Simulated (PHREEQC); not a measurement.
Make-up at 25 °C: 77 mmol/kgw RbCl and 93 mmol/kgw NaAsO2. Closed to the air; pH follows from the charge balance.

Model: ion-association model, wateq4f.dat, run in PHREEQC.

Problem. The ionic strength comes out as 0.170 mol/kgw. What activity coefficients do Na+, H2AsO3-, OH-, Cl-, HAsO3-2 get?

Solution. Na+ 0.75, H2AsO3- 0.75, OH- 0.72, Cl- 0.72, HAsO3-2 0.32.

This is a speciation only: nothing precipitates in the calculation.
